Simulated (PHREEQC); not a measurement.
Dissolve 0.0042 mol NH4HS, 0.012 mol Li2CO3, 1.5 mol NaI and 0.0027 mol MnCl2 per kg of water at 68 °C. Closed to the air; pH follows from the charge balance.

Computed with PHREEQC (ion-association model, wateq4f.dat).

### Question
Give the saturation index SI = log(IAP/K) of Nahcolite (NaHCO3), Rhodochrosite (MnCO3), Natron (Na2CO3:10H2O), Halite (NaCl), before anything precipitates. Which could form?

### Answer
Nahcolite -2.60; Rhodochrosite +3.32; Natron -4.75; Halite -4.16. Supersaturated: Rhodochrosite. (pH 8.53.)

Caution: at this ionic strength the ion-association model is outside its range; a Pitzer model would be the better tool where its parameters exist. At this temperature some constants are extrapolated from 25 °C, and those without enthalpy data are left unchanged.

A positive SI says that a solid can form, not how fast.
